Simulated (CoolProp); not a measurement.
A single-stage vapour-compression cycle with the fluid: evaporating at 272.15 K (dew point), condensing at 309.15 K (bubble point), superheat 2 K, subcooling 0 K, compressor efficiency 0.8, no pressure losses. The same conditions are run with several fluids, on thermodynamics alone (safety and materials aside).

Computed with CoolProp (reference Helmholtz-energy equation of state of each fluid (R22: Kamei 1995; propane: Lemmon 2009; R1123: Akasaka 2020; isobutene: Lemmon 2005; R1233zd(E): Akasaka 2022; R123: Younglove 1994)).

Problem. Rank R22, propane, R1123, isobutene, R1233zd(E), R123 by cooling COP, highest first.

Solution. R123 (5.17), R1233zd(E) (5.13), isobutene (5.05), R22 (4.87), propane (4.78), R1123 (4.15)

```csv
fluid,pressure ratio,discharge temperature (K),refrigerating effect (kJ/kg),volumetric capacity (kJ/m³)
R22,2.88,335.9,162,3290
propane,2.71,320.9,282,2800
R1123,2.62,325.5,115,5300
isobutene,3.30,317.8,302,996
R1233zd(E),4.09,318.2,161,439
R123,4.33,319.1,146,310
```
